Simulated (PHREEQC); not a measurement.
0.095 g of hydrous ferric oxide (600 m²/g; 0.2 weak and 0.005 strong sites per Fe, Dzombak-Morel constants, diffuse double layer) in 1 kg of water with 0.3 mol/kgw of an inert sodium salt and 3.1e-05 mol/kgw CdCl2, 0.00014 mol/kgw MnCl2 and 3.9e-07 mol/kgw BaCl2, at 25 °C; the pH is set by adding NaOH or the inert anion's acid. No oxygen is let in. No CO2 enters from the air. Precipitation was switched off in this run.

The series has 13 steps of pH, from 4 to 10.

Model: ion-association model, wateq4f.dat, run in PHREEQC.

Task: Near which pH is half of the Cd sorbed, and on which side is more sorbed?

Result: Near pH 7.8, with more sorbed at higher pH.

Task: Near which pH is half of the Mn sorbed, and on which side is more sorbed?

Result: Near pH 8.8, with more sorbed at higher pH.

Along this series the solution becomes supersaturated in solids that the run did not let form, among them Cd(OH)2. Species that the database lacks are ignored.
